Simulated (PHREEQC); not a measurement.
Dissolve 1.3 mmol/kgw MnSO4, 0.13 mmol/kgw ZnCl2 and 0.0024 mmol/kgw NaF at 25 °C. Closed to the air; pH follows from the charge balance.

Computed with PHREEQC (ion-association model, phreeqc.dat).

Q: Give the saturation index SI = log(IAP/K) of Pyrochroite (Mn(OH)2), Zn(OH)2(e) (Zn(OH)2), before anything precipitates. Which could form?

A: Pyrochroite -5.34; Zn(OH)2(e) -2.66. All of them are undersaturated. (pH 6.46.)

A positive SI says that a solid can form, not how fast.
